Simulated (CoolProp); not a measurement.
The fluid at 359.55 K and 12 MPa (stagnation) flows isentropically through a choked orifice. The same conditions are run with several fluids, on thermodynamics alone (safety and materials aside).

Values from CoolProp's reference Helmholtz-energy equation of state of each fluid (oxygen: Schmidt 1985; CF4 (R14): Platzer 1990; CHF3 (R23): Penoncello 2003; methane: Setzmann 1991). The equations of Platzer and Polt are older, rougher fits.

```csv
fluid,throat to inlet pressure ratio,mass flux (kg/(m² s)),throat temperature (K)
oxygen,___,27600,___
CF4 (R14),___,46000,328.1
CHF3 (R23),___,54400,___
methane,___,___,308.4
```

Question: Some entries are withheld; supply them.

Answer: 
- oxygen, throat to inlet pressure ratio: 0.517
- oxygen, throat temperature (K): 296.4
- CF4 (R14), throat to inlet pressure ratio: 0.567
- CHF3 (R23), throat to inlet pressure ratio: 0.556
- CHF3 (R23), throat temperature (K): 324.9
- methane, throat to inlet pressure ratio: 0.534
- methane, mass flux (kg/(m² s)): 19700

Above 300 K oxygen's equation is extrapolated.
